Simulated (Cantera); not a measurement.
## Adiabatic ignition

An adiabatic, constant-volume homogeneous reactor starts with CH4 : O2 : N2 = 1 : 3.33 : 12.5 (molar parts), at 1100 K and 830000 Pa.

Model: GRI-Mech 3.0 (53 species, 325 reactions), integrated in Cantera.

| t (s) | T (K) | P (bar) | x CH4 | x O2 | x H2 | x H2O2 | x CH2CO | x NO |
|---|---|---|---|---|---|---|---|---|
| 8.00e-6 | 1100 | 8.30 | 0.0594 | 0.198 | 2.51e-12 | 2.11e-11 | <1e-12 | <1e-12 |
| 1.50e-5 | 1100 | 8.30 | 0.0594 | 0.198 | 7.47e-12 | 7.26e-11 | <1e-12 | <1e-12 |
| 2.81e-5 | 1100 | 8.30 | 0.0594 | 0.198 | 2.43e-11 | 2.49e-10 | <1e-12 | <1e-12 |
| 5.28e-5 | 1100 | 8.30 | 0.0594 | 0.198 | 8.47e-11 | 8.40e-10 | <1e-12 | <1e-12 |
| 9.90e-5 | 1100 | 8.30 | 0.0594 | 0.198 | 3.17e-10 | 2.72e-9 | <1e-12 | <1e-12 |
| 0.000186 | 1100 | 8.30 | 0.0594 | 0.198 | 1.31e-9 | 8.24e-9 | <1e-12 | <1e-12 |
| 0.000348 | 1100 | 8.30 | 0.0594 | 0.198 | 6.17e-9 | 2.25e-8 | <1e-12 | <1e-12 |
| 0.000653 | 1100 | 8.30 | 0.0594 | 0.198 | 3.37e-8 | 5.25e-8 | <1e-12 | <1e-12 |
| 0.00122 | 1100 | 8.30 | 0.0594 | 0.198 | 1.82e-7 | 1.00e-7 | <1e-12 | <1e-12 |
| 0.00230 | 1100 | 8.30 | 0.0594 | 0.198 | 7.32e-7 | 1.64e-7 | 7.26e-12 | <1e-12 |
| 0.00431 | 1100 | 8.30 | 0.0593 | 0.198 | 2.59e-6 | 3.02e-7 | 8.01e-11 | <1e-12 |
| 0.00808 | 1102 | 8.31 | 0.0592 | 0.198 | 1.14e-5 | 8.35e-7 | 1.21e-9 | <1e-12 |
| 0.0152 | 1118 | 8.43 | 0.0575 | 0.196 | 0.000168 | 1.32e-5 | 1.91e-7 | <1e-12 |
| 0.0284 | 2552 | 19.3 | <1e-12 | 0.0710 | 0.000748 | 1.05e-6 | <1e-12 | 0.0141 |
| 0.0533 | 2552 | 19.3 | <1e-12 | 0.0710 | 0.000748 | 1.05e-6 | <1e-12 | 0.0142 |
| 0.100 | 2552 | 19.3 | <1e-12 | 0.0710 | 0.000748 | 1.05e-6 | <1e-12 | 0.0142 |
x: mole fraction; the columns are a selection and need not sum to one.

- time of steepest temperature rise: 17.1 ms
- temperature at 0.100 s: 2552 K
- equilibrium temperature: 2552 K
- x(CH4) at 0.100 s: <1e-12 (gas-phase equilibrium <1e-12)
- x(O2) at 0.100 s: 0.0710 (gas-phase equilibrium 0.0710)
- x(H2) at 0.100 s: 0.000748 (gas-phase equilibrium 0.000748)
